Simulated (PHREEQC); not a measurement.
PHREEQC input (ion-association model, wateq4f.dat):

```
SOLUTION 1
  temp 25
  units mol/kgw
  pH 7 charge
  S(6) 0.082
  Cl 0.00078
  Ni 0.00039
END
```

Output:

```
Initial solution 1.

-----------------------------Solution composition------------------------------

	Elements           Molality       Moles

	Cl                7.800e-04   7.800e-04
	Ni                3.900e-04   3.900e-04
	S(6)              8.200e-02   8.200e-02

----------------------------Description of solution----------------------------

                                       pH  =   1.088      Charge balance
                                       pe  =   4.000
                        Activity of water  =   0.997
                 Ionic strength (mol/kgw)  =   1.181e-01
                       Mass of water (kg)  =   1.000e+00
                 Total alkalinity (eq/kg)  =  -1.640e-01
                       Temperature (°C)  =  25.00
                  Electrical balance (eq)  =  -9.091e-10
 Percent error, 100*(Cat-|An|)/(Cat+|An|)  =  -0.00
                               Iterations  =   8
                                  Total H  = 1.111764e+02
                                  Total O  = 5.583422e+01

----------------------------Distribution of species----------------------------

                                               Log       Log       Log    mole V
   Species          Molality    Activity  Molality  Activity     Gamma  cm³/mol

   H+              9.971e-02   8.162e-02    -1.001    -1.088    -0.087      0.00
   OH-             1.633e-13   1.223e-13   -12.787   -12.913    -0.126     (0)
   H2O             5.551e+01   9.969e-01     1.744    -0.001     0.000     18.07
Cl            7.800e-04
   Cl-             7.798e-04   5.863e-04    -3.108    -3.232    -0.124     (0)
   NiCl+           1.862e-07   1.438e-07    -6.730    -6.842    -0.112     (0)
   NiCl2           2.979e-10   3.061e-10    -9.526    -9.514     0.012     (0)
H(0)          9.178e-14
   H2              4.589e-14   4.716e-14   -13.338   -13.326     0.012     (0)
Ni            3.900e-04
   Ni+2            2.748e-04   9.763e-05    -3.561    -4.010    -0.450     (0)
   NiSO4           1.149e-04   1.180e-04    -3.940    -3.928     0.012     (0)
   NiCl+           1.862e-07   1.438e-07    -6.730    -6.842    -0.112     (0)
   Ni(SO4)2-2      1.106e-07   3.930e-08    -6.956    -7.406    -0.450     (0)
   NiCl2           2.979e-10   3.061e-10    -9.526    -9.514     0.012     (0)
   NiOH+           2.132e-13   1.646e-13   -12.671   -12.784    -0.112     (0)
   Ni(OH)2         1.417e-21   1.457e-21   -20.848   -20.837     0.012     (0)
   Ni(OH)3-        2.304e-31   1.779e-31   -30.637   -30.750    -0.112     (0)
O(0)          0.000e+00
   O2              0.000e+00   0.000e+00   -65.742   -65.730     0.012     (0)
S(6)          8.200e-02
   HSO4-           6.429e-02   4.920e-02    -1.192    -1.308    -0.116     (0)
   SO4-2           1.759e-02   6.200e-03    -1.755    -2.208    -0.453     (0)
   NiSO4           1.149e-04   1.180e-04    -3.940    -3.928     0.012     (0)
   Ni(SO4)2-2      1.106e-07   3.930e-08    -6.956    -7.406    -0.450     (0)

------------------------------Saturation indices-------------------------------

  Phase               SI** log IAP   log K(298 K,   1 atm)

  Bunsenite       -14.29     -1.84   12.45  NiO
  H2(g)           -10.18    -13.33   -3.15  H2
  H2O(g)           -1.51     -0.00    1.51  H2O
  Morenosite       -3.87     -6.23   -2.36  NiSO4:7H2O
  Ni(OH)2         -12.64     -1.84   10.80  Ni(OH)2
  Ni4(OH)6SO4     -43.73    -11.73   32.00  Ni4(OH)6SO4
  O2(g)           -62.84    -65.73   -2.89  O2
  Retgersite       -4.19     -6.23   -2.04  NiSO4:6H2O

**For a gas, SI = log10(fugacity). Fugacity = pressure * phi / 1 atm.
  For ideal gases, phi = 1.
```

Precipitation was switched off in this run. Complexes and solids missing from the database can't appear. Rows of some solids may be left out of the saturation table. The pe isn't typed and stays at its default of 4, so the indices of metals, sulfur and redox gases mean little.
